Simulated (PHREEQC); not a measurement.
PHREEQC input (ion-association model, wateq4f.dat):

```
SOLUTION 1
  temp 25
  units mol/kgw
  pH 7 charge
  Cl 0.000808
  Na 0.00061
  Cd 9.9e-05
END
```

Output:

```
Initial solution 1.

-----------------------------Solution composition------------------------------

	Elements           Molality       Moles

	Cd                9.900e-05   9.900e-05
	Cl                8.080e-04   8.080e-04
	Na                6.100e-04   6.100e-04

----------------------------Description of solution----------------------------

                                       pH  =   6.859      Charge balance
                                       pe  =   4.000
                        Activity of water  =   1.000
                 Ionic strength (mol/kgw)  =   8.945e-04
                       Mass of water (kg)  =   1.000e+00
                 Total alkalinity (eq/kg)  =  -1.156e-19
                       Temperature (°C)  =  25.00
                  Electrical balance (eq)  =  -3.781e-19
 Percent error, 100*(Cat-|An|)/(Cat+|An|)  =  -0.00
                               Iterations  =   4
                                  Total H  = 1.110124e+02
                                  Total O  = 5.550622e+01

----------------------------Distribution of species----------------------------

                                               Log       Log       Log    mole V
   Species          Molality    Activity  Molality  Activity     Gamma  cm³/mol

   H+              1.430e-07   1.385e-07    -6.845    -6.859    -0.014      0.00
   OH-             7.478e-08   7.228e-08    -7.126    -7.141    -0.015     (0)
   H2O             5.551e+01   1.000e+00     1.744    -0.000     0.000     18.07
Cd            9.900e-05
   Cd+2            9.271e-05   8.099e-05    -4.033    -4.092    -0.059     (0)
   CdCl+           6.200e-06   5.994e-06    -5.208    -5.222    -0.015     (0)
   CdOH+           5.031e-08   4.864e-08    -7.298    -7.313    -0.015     (0)
   CdCl2           1.936e-08   1.937e-08    -7.713    -7.713     0.000     (0)
   CdOHCl          1.787e-08   1.788e-08    -7.748    -7.748     0.000     (0)
   Cd2OH+3         2.615e-11   1.930e-11   -10.582   -10.715    -0.132     (0)
   Cd(OH)2         1.886e-11   1.886e-11   -10.725   -10.724     0.000     (0)
   CdCl3-          9.795e-12   9.470e-12   -11.009   -11.024    -0.015     (0)
   Cd(OH)3-        1.581e-17   1.528e-17   -16.801   -16.816    -0.015     (0)
   Cd(OH)4-2       1.126e-24   9.834e-25   -23.949   -24.007    -0.059     (0)
Cl            8.080e-04
   Cl-             8.017e-04   7.750e-04    -3.096    -3.111    -0.015     (0)
   CdCl+           6.200e-06   5.994e-06    -5.208    -5.222    -0.015     (0)
   CdCl2           1.936e-08   1.937e-08    -7.713    -7.713     0.000     (0)
   CdOHCl          1.787e-08   1.788e-08    -7.748    -7.748     0.000     (0)
   CdCl3-          9.795e-12   9.470e-12   -11.009   -11.024    -0.015     (0)
H(0)          2.715e-25
   H2              1.358e-25   1.358e-25   -24.867   -24.867     0.000     (0)
Na            6.100e-04
   Na+             6.100e-04   5.898e-04    -3.215    -3.229    -0.015     (0)
O(0)          0.000e+00
   O2              0.000e+00   0.000e+00   -42.646   -42.646     0.000     (0)

------------------------------Saturation indices-------------------------------

  Phase               SI** log IAP   log K(298 K,   1 atm)

  Cd(gamma)       -25.68    -12.09   13.59  Cd
  Cd(OH)2          -4.02      9.63   13.65  Cd(OH)2
  Cd(OH)2(a)       -4.10      9.63   13.73  Cd(OH)2
  CdCl2            -9.63    -10.31   -0.68  CdCl2
  CdCl2:2.5H2O     -8.37    -10.31   -1.94  CdCl2:2.5H2O
  CdCl2:H2O        -8.60    -10.31   -1.71  CdCl2:H2O
  CdMetal         -25.58    -12.09   13.49  Cd
  CdOHCl           -3.86     -0.34    3.52  CdOHCl
  H2(g)           -21.72    -24.87   -3.15  H2
  H2O(g)           -1.51     -0.00    1.51  H2O
  Halite           -7.92     -6.34    1.58  NaCl
  Monteponite      -4.14      9.63   13.77  CdO
  O2(g)           -39.75    -42.65   -2.89  O2

**For a gas, SI = log10(fugacity). Fugacity = pressure * phi / 1 atm.
  For ideal gases, phi = 1.
```

No solid was allowed to form. Rows of some solids may be left out of the saturation table. The pe isn't typed and stays at its default of 4, so the indices of metals, sulfur and redox gases mean little.
